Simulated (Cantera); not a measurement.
Input: 1 mol Al, 4.2 mol NH3, 3.8 mol CO, held at 0.100 bar.

These are equilibrium values from Cantera (NASA tables, ideal gas, pure condensed phases), not measurements of a reactor. Candidate condensed phases: Al, AlN, Al2O3, C, C6H6, C7H8, C8H18, H2O; 148 gas species. Mutual solubility and eutectic melting of coexisting phases are not modelled. Condensed phases not in the tables: aluminium oxynitride. The numbers say what is thermodynamically allowed, not how fast it happens.

x: gas mole fraction; n: condensed amount in mol.

| T (K) | x H2 | x CO | x N2 | x H | n Al2O3(s) | n C(graphite) | n AlN(s) |
|---|---|---|---|---|---|---|---|
| 1250 | 0.588 | 0.215 | 0.196 | … | 0.500 | 1.50 | 0 |
| 1300 | 0.588 | 0.215 | 0.196 | … | 0.500 | 1.50 | 0 |
| 1350 | 0.588 | 0.215 | 0.196 | … | 0.500 | 1.50 | 0 |
| 1400 | 0.588 | 0.215 | 0.196 | … | 0.500 | 1.50 | 0 |
| 1450 | 0.588 | 0.215 | 0.196 | … | 0.500 | 1.50 | 0 |
| 1500 | 0.588 | 0.215 | 0.196 | … | 0.500 | 1.50 | 0 |
| 1550 | 0.588 | 0.215 | 0.196 | … | 0.500 | 1.49 | 0 |
| 1600 | 0.588 | 0.215 | 0.196 | … | 0.500 | 1.49 | 0 |
| 1650 | 0.588 | 0.215 | 0.196 | … | 0.500 | 1.49 | 0 |
| 1700 | 0.549 | 0.300 | 0.149 | … | 0.120 | 0.345 | 0.761 |
| 1750 | 0.538 | 0.324 | 0.137 | … | 0.00394 | 0 | 0.992 |
| 1800 | 0.538 | 0.324 | 0.137 | … | 0.00321 | 0 | 0.993 |
| 1850 | 0.537 | 0.324 | 0.137 | … | 0.00258 | 0 | 0.993 |
| 1900 | 0.537 | 0.324 | 0.137 | … | 0.00182 | 0 | 0.991 |

Complete the blanks.


- 1250, x H: 1.17e-6
- 1300, x H: 2.68e-6
- 1350, x H: 5.78e-6
- 1400, x H: 1.18e-5
- 1450, x H: 2.29e-5
- 1500, x H: 4.27e-5
- 1550, x H: 7.64e-5
- 1600, x H: 0.000132
- 1650, x H: 0.000220
- 1700, x H: 0.000345
- 1750, x H: 0.000539
- 1800, x H: 0.000830
- 1850, x H: 0.00125
- 1900, x H: 0.00184
